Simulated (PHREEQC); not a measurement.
Make-up at 25 °C: 0.14 mol SrCl2, 0.016 mol Na2SO4 and 0.00012 mol MgSO4 per kg of water. Closed to the air; pH follows from the charge balance.

Equilibrium calculation in PHREEQC: ion-association model, phreeqc.dat.

### Question
The ionic strength comes out as 0.432 mol/kgw. What activity coefficients do SO4-2, NaSO4-, Cl-, Na+, Sr+2 get?

### Answer
SO4-2 0.22, NaSO4- 0.70, Cl- 0.66, Na+ 0.72, Sr+2 0.27.

Precipitation was switched off in this run. Examples of supersaturated solids here: Celestite. Others may be too.
